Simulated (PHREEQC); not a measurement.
## Silver or lead bath: speciation

A solution holds 110 mmol/kgw AgF and 0.095 mmol/kgw NaNO3, at 65 °C. It is in equilibrium with CO2 at log p = 0 (atm). Otherwise closed; pH follows from the charge balance.

The numbers come from PHREEQC with the ion-association model, wateq4f.dat.

Task: Give the saturation index SI = log(IAP/K) of Ag2CO3 (Ag2CO3), Ag2O (Ag2O), before anything precipitates. Which could form?

Result: Ag2CO3 +0.32; Ag2O -3.35. Supersaturated: Ag2CO3. (pH 5.27.)

Away from 25 °C the constants follow the database's enthalpies or fits; those with neither stay at their 25 °C values.

A positive SI says that a solid can form, not how fast.
